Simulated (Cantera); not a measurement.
Mixture: 6.04 % C2H4, 19.7 % O2, 74.3 % N2, equivalence ratio 0.92, at 19500 Torr, adiabatic and at constant volume. Ignition delay is the time to a rise of 400 K.

Computed with Cantera and GRI-Mech 3.0 (53 species, 325 reactions). GRI-Mech 3.0 was tuned for natural gas; its chemistry of ethylene as a main component is partial and can be far from experiment. The pressure lies above the range GRI-Mech 3.0 was tuned for (to about 10 atm).

Predict: delay at 1198 K; delay at 1298 K; delay at 1398 K; delay at 1498 K; delay at 1598 K; apparent activation energy between 1498 and 1598 K.


```json
{
 "delay at 1198 K": "1.08 ms",
 "delay at 1298 K": "0.138 ms",
 "delay at 1398 K": "21.7 µs",
 "delay at 1498 K": "4.67 µs",
 "delay at 1598 K": "1.77 µs",
 "apparent activation energy between 1498 and 1598 K": "190 kJ/mol"
}
```
